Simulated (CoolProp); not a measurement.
A single-stage vapour-compression cycle with R1234ze(E): evaporating at 229.15 K (dew point), condensing at 291.15 K (bubble point), superheat 8 K, subcooling 0 K, compressor efficiency 0.85, no pressure losses. Each further row changes one setting.

Values from CoolProp's reference Helmholtz-energy equation of state, Thol 2016.

```
case                              cooling COP  pressure ratio  discharge temperature (K)  refrigerating effect (kJ/kg)  volumetric capacity (kJ/m³)
--------------------------------  -----------  --------------  -------------------------  ----------------------------  ---------------------------
as stated                                2.35            13.6                      312.8                           135                          234
evaporating temperature 234.15 K         2.68            10.4                      310.6                           139                          310
condensing temperature 286.15 K          2.64            11.5                      307.6                           142                          246
subcooling 5 K                           2.47            13.6                      312.8                           142                          246
superheat 18 K                           2.38            13.6                      323.7                           143                          238
compressor efficiency 0.75               2.07            13.6                      320.8                           135                          234
```
